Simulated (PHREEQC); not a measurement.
Hard or scaling water

Solution (25 °C): 7.7 mmol/kgw MgCl2, 0.27 mmol/kgw Na2SO4 and 0.054 mmol/kgw NaCl. Closed to the air; pH follows from the charge balance.

All values are PHREEQC results (ion-association model, wateq4f.dat), not measurements.

Q: Give the saturation index SI = log(IAP/K) of Brucite (Mg(OH)2), Epsomite (MgSO4:7H2O), before anything precipitates. Which could form?

A: Brucite -5.62; Epsomite -4.24. All of them are undersaturated.
